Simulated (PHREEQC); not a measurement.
Synthetic water in mg/kgw, 25 °C, pH 6.89: Na 2560; K 403; Ca 115; Mg 384; Cl 4480; S(6) as SO4 1500; Alkalinity as HCO3 36.9; Br 1.87; Li 0.279.

Valence states are taken as typed.

Equilibrium calculation in PHREEQC: Pitzer model, pitzer.dat.

Problem. Give the saturation index SI = log(IAP/K) of Epsomite (MgSO4:7H2O), Mirabilite (Na2SO4:10H2O), Magnesite (MgCO3), Nahcolite (NaHCO3), Brucite (Mg(OH)2), Gypsum (CaSO4:2H2O), Hexahydrite (MgSO4:6H2O), before anything precipitates. Which could form?

Solution. Epsomite -2.99; Mirabilite -3.42; Magnesite -1.28; Nahcolite -4.01; Brucite -5.67; Gypsum -1.00; Hexahydrite -3.26. All of them are undersaturated. (pH 6.89.)

A positive SI says that a solid can form, not how fast.
